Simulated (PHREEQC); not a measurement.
H2SO4 is added in steps, without added water, to 1 kg of water holding 0.015 mol ZnI2, 0.00013 mol HBr, 9.4e-05 mol K3PO4 and 0.0018 mol ZnCl2, at 20 °C. O2 is buffered at 0.21 atm. The system is closed to CO2. Precipitation was switched off in this run.

Base run: PHREEQC, ion-association model, wateq4f.dat. Each further column changes one thing. The table gives pH.

| H2SO4 added (mol) | base | all activity coefficients set to 1 | Davies equation for every ion | Debye-Hückel limiting law | metal-ligand complexes left out |
|---|---|---|---|---|---|
| 0 | 6.56 | 6.46 | 6.57 | 6.59 | 6.58 |
| 0.001625 | 2.58 | 2.51 | 2.60 | 2.63 | 2.59 |
| 0.004875 | 2.13 | 2.05 | 2.14 | 2.17 | 2.15 |
| 0.0065 | 2.01 | 1.94 | 2.03 | 2.06 | 2.03 |
| 0.008125 | 1.92 | 1.85 | 1.94 | 1.97 | 1.95 |
| 0.01137 | 1.79 | 1.72 | 1.81 | 1.84 | 1.82 |
| 0.013 | 1.74 | 1.67 | 1.76 | 1.79 | 1.77 |
| 0.01463 | 1.70 | 1.63 | 1.72 | 1.75 | 1.73 |
| 0.01787 | 1.62 | 1.55 | 1.64 | 1.68 | 1.65 |
| 0.0195 | 1.59 | 1.52 | 1.61 | 1.65 | 1.62 |
| 0.02113 | 1.56 | 1.49 | 1.58 | 1.62 | 1.59 |
| 0.02438 | 1.51 | 1.44 | 1.53 | 1.57 | 1.54 |
| 0.026 | 1.49 | 1.42 | 1.51 | 1.54 | 1.51 |

In at least one series the solution becomes supersaturated in solids that the run did not let form, among them Zn3(PO4)2:4w. H3PO4, which wateq4f.dat lacks, is added to it with the constant of phreeqc.dat. The database has no phosphate complexes of Zn.
